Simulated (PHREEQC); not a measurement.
PHREEQC input (ion-association model, wateq4f.dat):

```
SOLUTION_SPECIES
  PO4-3 + 3H+ = H3PO4  # constants of phreeqc.dat
    -log_k 21.721
    -delta_h -10.1 kJ
SOLUTION 1
  temp 35
  units mol/kgw
  pH 7 charge
  F 0.24
  N(-3) 0.025
  P 0.00074
END
```

Output (species under 1e-10 mol/kgw left out):

```
Initial solution 1.

-----------------------------Solution composition------------------------------

	Elements           Molality       Moles

	F                 2.400e-01   2.400e-01
	N(-3)             2.500e-02   2.500e-02
	P                 7.400e-04   7.400e-04

----------------------------Description of solution----------------------------

                                       pH  =   2.334      Charge balance
                                       pe  =   4.000
                        Activity of water  =   0.996
                 Ionic strength (mol/kgw)  =   3.032e-02
                       Mass of water (kg)  =   1.000e+00
                 Total alkalinity (eq/kg)  =  -2.157e-01
                       Temperature (°C)  =  35.00
                  Electrical balance (eq)  =   1.077e-17
 Percent error, 100*(Cat-|An|)/(Cat+|An|)  =   0.00
                               Iterations  =   9
                                  Total H  = 1.113297e+02
                                  Total O  = 5.550918e+01

----------------------------Distribution of species----------------------------

                                               Log       Log       Log    mole V
   Species          Molality    Activity  Molality  Activity     Gamma  cm³/mol

   H+              5.316e-03   4.635e-03    -2.274    -2.334    -0.060      0.00
   H2O             5.551e+01   9.961e-01     1.744    -0.002     0.000     18.12
F             2.400e-01
   HF              1.341e-01   1.351e-01    -0.873    -0.870     0.003     (0)
   H2F2            3.269e-02   3.292e-02    -1.486    -1.483     0.003     (0)
   F-              1.923e-02   1.617e-02    -1.716    -1.791    -0.075     (0)
   HF2-            1.064e-02   8.946e-03    -1.973    -2.048    -0.075     (0)
N(-3)         2.500e-02
   NH4+            2.500e-02   2.117e-02    -1.602    -1.674    -0.072     (0)
   NH3             5.150e-09   5.150e-09    -8.288    -8.288     0.000     (0)
P             7.400e-04
   H2PO4-          4.488e-04   3.829e-04    -3.348    -3.417    -0.069     (0)
   H3PO4           2.912e-04   2.932e-04    -3.536    -3.533     0.003     (0)
   HPO4-2          1.034e-08   5.415e-09    -7.986    -8.266    -0.281     (0)

------------------------------Saturation indices-------------------------------

  Phase               SI** log IAP   log K(308 K,   1 atm)

  H2(g)           -12.67    -15.86   -3.19  H2
  H2O(g)           -1.26     -0.00    1.26  H2O
  NH3(g)           -9.86     -8.29    1.58  NH3
  O2(g)           -54.58    -57.54   -2.96  O2

**For a gas, SI = log10(fugacity). Fugacity = pressure * phi / 1 atm.
  For ideal gases, phi = 1.
```

This is a speciation only: nothing precipitates in the calculation. Complexes and solids missing from the database can't appear. wateq4f.dat counts part of the HF as a dimer, H2F2, which phreeqc.dat doesn't know; its constant is uncertain. H3PO4, which wateq4f.dat lacks, is added to it with the constant of phreeqc.dat. Rows of some solids may be left out of the saturation table. The pe isn't typed and stays at its default of 4, so the indices of metals, sulfur and redox gases mean little. Solids whose constants lack an enthalpy keep their 25 °C log K in the table.
